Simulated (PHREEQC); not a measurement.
Part of a PHREEQC output (ion-association model, wateq4f.dat) (species under 1e-09 mol/kgw left out):

```
Initial solution 1.

-----------------------------Solution composition------------------------------

	Elements           Molality       Moles

	Cl                2.500e-01   2.500e-01
	F                 1.100e-01   1.100e-01
	Na                2.500e-01   2.500e-01

----------------------------Description of solution----------------------------

                                       pH  =   2.044      Charge balance
                                       pe  =   4.000
                        Activity of water  =   0.990
                 Ionic strength (mol/kgw)  =   2.608e-01
                       Mass of water (kg)  =   1.000e+00
                 Total alkalinity (eq/kg)  =  -1.100e-01
                       Temperature (°C)  =  14.00
                  Electrical balance (eq)  =  -3.837e-15
 Percent error, 100*(Cat-|An|)/(Cat+|An|)  =  -0.00
                               Iterations  =   8
                                  Total H  = 1.111224e+02
                                  Total O  = 5.550622e+01

----------------------------Distribution of species----------------------------

                                               Log       Log       Log    mole V
   Species          Molality    Activity  Molality  Activity     Gamma  cm³/mol

   H+              1.143e-02   9.031e-03    -1.942    -2.044    -0.102      0.00
   H2O             5.551e+01   9.898e-01     1.744    -0.004     0.000     18.03
Cl            2.500e-01
   Cl-             2.500e-01   1.739e-01    -0.602    -0.760    -0.158     (0)
F             1.100e-01
   HF              6.358e-02   6.752e-02    -1.197    -1.171     0.026     (0)
   H2F2            1.647e-02   1.749e-02    -1.783    -1.757     0.026     (0)
   F-              8.773e-03   6.048e-03    -2.057    -2.218    -0.161     (0)
   HF2-            2.055e-03   1.417e-03    -2.687    -2.849    -0.161     (0)
   NaF             6.006e-04   6.378e-04    -3.221    -3.195     0.026     (0)
Na            2.500e-01
   Na+             2.494e-01   1.832e-01    -0.603    -0.737    -0.134     (0)
   NaF             6.006e-04   6.378e-04    -3.221    -3.195     0.026     (0)

------------------------------Saturation indices-------------------------------

  Phase               SI** log IAP   log K(287 K,   1 atm)

  H2(g)           -12.09    -15.19   -3.10  H2
  H2O(g)           -1.81     -0.00    1.81  H2O
  Halite           -3.05     -1.50    1.56  NaCl
  O2(g)           -62.89    -65.70   -2.80  O2

**For a gas, SI = log10(fugacity). Fugacity = pressure * phi / 1 atm.
  For ideal gases, phi = 1.
```

Question: What share of the F does its main species hold, and what mean charge does dissolved F carry?

Answer: HF holds 58 % of the F; over all its species the charge per F is -0.10.

No solid was allowed to form. Complexes and solids missing from the database can't appear. wateq4f.dat counts part of the HF as a dimer, H2F2, which phreeqc.dat doesn't know; its constant is uncertain. At this temperature some constants are extrapolated from 25 °C, and those without enthalpy data are left unchanged. Rows of some solids may be left out of the saturation table. The pe isn't typed and stays at its default of 4, so the indices of metals, sulfur and redox gases mean little. Solids whose constants lack an enthalpy keep their 25 °C log K in the table.
